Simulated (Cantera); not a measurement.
A Cantera script and its output.

```python
import numpy as np
import cantera as ct

gas = ct.Solution("gri30.yaml")
gas.TPX = 1523, 1000000, {'C2H4': 0.0032, 'O2': 0.028, 'N2': 1}
inlet = ct.Reservoir(gas, clone=True)

reactor = ct.IdealGasConstPressureReactor(gas, energy="off", clone=False)
exhaust = ct.Reservoir(gas, clone=True)
tau = [12, 2.2, 0.4, 0.071, 0.013, 0.0023, 0.00041][0]
for a, b in ((inlet, reactor), (reactor, exhaust)):
    ct.MassFlowController(a, b, mdot=lambda t: reactor.mass / tau)
net = ct.ReactorNet([reactor])
show = ['C2H4', 'O2', 'CH2CO', 'C2H', 'H2O']

rows = []
print(f"{'tau/s':>10s}{'T/K':>9s}" + "".join(f"{s:>11s}" for s in show))
for tau in [12, 2.2, 0.4, 0.071, 0.013, 0.0023, 0.00041]:
    net.initial_time = 0.0
    net.advance(30 * tau)
    before = gas.X
    net.advance(40 * tau)
    drift = np.max(np.abs(gas.X - before) / (gas.X + 1e-9))
    rows.append([gas.T, *gas[show].X, drift])
    print(f"{tau:10.3e}{gas.T:9.1f}" + "".join(f"{x:11.3e}" for x in gas[show].X))
```

Output:

```
     tau/s      T/K       C2H4         O2      CH2CO        C2H        H2O
 1.200e+01   1523.0  7.858e-08  1.784e-02  2.893e-08  1.428e-12  6.201e-03
 2.200e+00   1523.0  2.775e-07  1.784e-02  1.131e-07  5.561e-12  6.198e-03
 4.000e-01   1523.0  8.839e-07  1.785e-02  4.048e-07  1.895e-11  6.191e-03
 7.100e-02   1523.0  2.644e-06  1.788e-02  1.388e-06  5.753e-11  6.178e-03
 1.300e-02   1523.0  7.159e-06  1.798e-02  4.375e-06  1.525e-10  6.149e-03
 2.300e-03   1523.0  1.859e-05  1.829e-02  1.288e-05  4.052e-10  6.075e-03
 4.100e-04   1523.0  4.948e-05  1.900e-02  3.412e-05  1.334e-09  5.883e-03
```

Computed with Cantera and GRI-Mech 3.0 (53 species, 325 reactions). GRI-Mech 3.0 was tuned for natural gas; its chemistry of ethylene as a main component is partial and can be far from experiment.
